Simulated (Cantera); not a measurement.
Feed: 1 mol Si, 5 mol HBr, 0.82 mol H2, held at 1248.15 K and 1.00 Torr.

Equilibrium computed with Cantera from the NASA thermochemical tables; the gas is ideal and each condensed phase is pure. Candidate condensed phases: Br2, Si; 19 gas species. The tables' values for SiBr3 are old estimates; treat these amounts as uncertain. Rates play no part.

Base state: HBr 0.443, H2 0.374, SiBr2 0.128, SiBr4 0.0411, SiBr3 0.00994, Br 0.00293, SiHBr3 0.000743 (mole fractions); condensed: gas only.

Problem. What changes in the equilibrium state with this change: H2 from 0.82 to 0.16 mol?

Solution. 
| species | before | after |
|---|---|---|
| HBr | 0.443 | 0.481 |
| H2 | 0.374 | 0.309 |
| SiBr2 | 0.128 | 0.132 |
| SiBr4 | 0.0411 | 0.0610 |
| SiBr3 | 0.00994 | 0.0123 |
| Br | 0.00293 | 0.00350 |
| SiHBr3 | 0.000743 | 0.000836 |

Problem. What changes in the equilibrium state with this change: temperature from 1248.15 K to 800 K?

Solution. 
| species | before | after |
|---|---|---|
| H2 | 0.374 | 0.585 |
| HBr | 0.443 | 0.208 |
| SiBr4 | 0.0411 | 0.207 |
| SiBr2 | 0.128 | 1.32e-6 |
| Br | 0.00293 | 3.00e-7 |
| SiBr3 | 0.00994 | 1.27e-5 |
| SiHBr3 | 0.000743 | 0.000290 |
